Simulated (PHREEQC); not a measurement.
Part of a PHREEQC output (Pitzer model, pitzer.dat) (species under 1e-09 mol/kgw left out):

```
Initial solution 1.

-----------------------------Solution composition------------------------------

	Elements           Molality       Moles

	Mn                5.700e-03   5.700e-03
	S(6)              1.055e-02   1.055e-02

----------------------------Description of solution----------------------------

                                       pH  =   2.216      Charge balance
                                       pe  =   4.000
    Specific Conductance (µS/cm,  25°C)  = 3850
                        Density (g/cm³)  =   0.99826
                               Volume (L)  =   1.00308
                        Activity of water  =   1.000
                 Ionic strength (mol/kgw)  =   3.239e-02
                       Mass of water (kg)  =   1.000e+00
                 Total alkalinity (eq/kg)  =  -9.700e-03
                       Temperature (°C)  =  25.00
                  Electrical balance (eq)  =  -8.430e-13
 Percent error, 100*(Cat-|An|)/(Cat+|An|)  =  -0.00
                               Iterations  =  15
                         Gamma iterations  =   3
                      Osmotic coefficient  =   0.83079
                         Density of water  =   0.99704
                                  Total H  = 1.110221e+02
                                  Total O  = 5.554842e+01

----------------------------Distribution of species----------------------------

                                                    MacInnes  MacInnes
                                MacInnes       Log       Log       Log    mole V
   Species          Molality    Activity  Molality  Activity     Gamma  cm³/mol

   H+              7.218e-03   6.081e-03    -2.142    -2.216    -0.074      0.00
   H2O             5.551e+01   9.996e-01     1.744    -0.000     0.000     18.07
Mn            5.700e-03
   Mn+2            5.700e-03   2.487e-03    -2.244    -2.604    -0.360    -19.06
S(6)          1.055e-02
   SO4-2           8.068e-03   3.554e-03    -2.093    -2.449    -0.356     15.13
   HSO4-           2.482e-03   2.059e-03    -2.605    -2.686    -0.081     40.41

------------------------------Saturation indices-------------------------------

  Phase               SI** log IAP   log K(298 K,   1 atm)

  H2O(g)           -1.50     -0.00    1.50  H2O

**For a gas, SI = log10(fugacity). Fugacity = pressure * phi / 1 atm.
  For ideal gases, phi = 1.
```

Problem. What share of the S does its main species hold, and what mean charge does dissolved S carry?

Solution. SO4-2 holds 76 % of the S; over all its species the charge per S is -1.76.

Precipitation was switched off in this run. Rows of some solids may be left out of the saturation table. The pe isn't typed and stays at its default of 4, so the indices of metals, sulfur and redox gases mean little.
